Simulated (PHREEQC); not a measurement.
Solution (15 °C): 0.039 mol/kgw NH4Cl, 0.95 mol/kgw KOH and 0.076 mol/kgw NaCl. Closed to the air; pH follows from the charge balance.

All values are PHREEQC results (ion-association model, phreeqc.dat), not measurements.

### Question
Give the saturation index SI = log(IAP/K) of Sylvite (KCl), Halite (NaCl), before anything precipitates. Which could form?

### Answer
Sylvite -2.24; Halite -3.97. All of them are undersaturated. (pH 14.08.)

Caution: at this ionic strength the ion-association model is outside its range; a Pitzer model would be the better tool where its parameters exist.

A positive SI says that a solid can form, not how fast.
